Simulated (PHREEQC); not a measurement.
PHREEQC input (ion-association model, wateq4f.dat):

```
SOLUTION 1
  temp 25
  units mol/kgw
  pH 7 charge
  F 0.203
  N(-3) 0.11
  Si 3.5e-05
  S(6) 0.00085
END
```

Output (species under 1e-10 mol/kgw left out):

```
Initial solution 1.

-----------------------------Solution composition------------------------------

	Elements           Molality       Moles

	F                 2.030e-01   2.030e-01
	N(-3)             1.100e-01   1.100e-01
	S(6)              8.500e-04   8.500e-04
	Si                3.500e-05   3.500e-05

----------------------------Description of solution----------------------------

                                       pH  =   3.238      Charge balance
                                       pe  =   4.000
                        Activity of water  =   0.995
                 Ionic strength (mol/kgw)  =   1.110e-01
                       Mass of water (kg)  =   1.000e+00
                 Total alkalinity (eq/kg)  =  -9.470e-02
                       Temperature (°C)  =  25.00
                  Electrical balance (eq)  =  -3.053e-16
 Percent error, 100*(Cat-|An|)/(Cat+|An|)  =  -0.00
                               Iterations  =  21
                                  Total H  = 1.115470e+02
                                  Total O  = 5.550962e+01

----------------------------Distribution of species----------------------------

                                               Log       Log       Log    mole V
   Species          Molality    Activity  Molality  Activity     Gamma  cm³/mol

   H+              7.043e-04   5.783e-04    -3.152    -3.238    -0.086      0.00
   H2O             5.551e+01   9.951e-01     1.744    -0.002     0.000     18.07
F             2.030e-01
   F-              8.906e-02   6.711e-02    -1.050    -1.173    -0.123     (0)
   HF              5.674e-02   5.821e-02    -1.246    -1.235     0.011     (0)
   HF2-            1.989e-02   1.499e-02    -1.701    -1.824    -0.123     (0)
   H2F2            8.606e-03   8.829e-03    -2.065    -2.054     0.011     (0)
   SiF6-2          3.500e-05   1.273e-05    -4.456    -4.895    -0.439     (0)
N(-3)         1.100e-01
   NH4+            1.097e-01   8.508e-02    -0.960    -1.070    -0.110     (0)
   NH4SO4-         2.814e-04   2.185e-04    -3.551    -3.660    -0.110     (0)
   NH3             8.384e-08   8.384e-08    -7.077    -7.077     0.000     (0)
S(6)          8.500e-04
   SO4-2           5.540e-04   1.994e-04    -3.256    -3.700    -0.444     (0)
   NH4SO4-         2.814e-04   2.185e-04    -3.551    -3.660    -0.110     (0)
   HSO4-           1.457e-05   1.121e-05    -4.836    -4.950    -0.114     (0)
Si            3.500e-05
   SiF6-2          3.500e-05   1.273e-05    -4.456    -4.895    -0.439     (0)

------------------------------Saturation indices-------------------------------

  Phase               SI** log IAP   log K(298 K,   1 atm)

  Chalcedony      -11.54    -15.09   -3.55  SiO2
  Cristobalite    -11.50    -15.09   -3.59  SiO2
  H2(g)           -14.48    -17.63   -3.15  H2
  H2O(g)           -1.51     -0.00    1.51  H2O
  NH3(g)           -8.85     -7.08    1.77  NH3
  O2(g)           -54.24    -57.13   -2.89  O2
  Quartz          -11.11    -15.09   -3.98  SiO2
  Silicagel       -12.07    -15.09   -3.02  SiO2
  SiO2(a)         -12.38    -15.09   -2.71  SiO2

**For a gas, SI = log10(fugacity). Fugacity = pressure * phi / 1 atm.
  For ideal gases, phi = 1.
```

This is a speciation only: nothing precipitates in the calculation. wateq4f.dat counts part of the HF as a dimer, H2F2, which phreeqc.dat doesn't know; its constant is uncertain. SiF6-2 is the database's only silicon fluoride. Rows of some solids may be left out of the saturation table. The pe isn't typed and stays at its default of 4, so the indices of metals, sulfur and redox gases mean little.
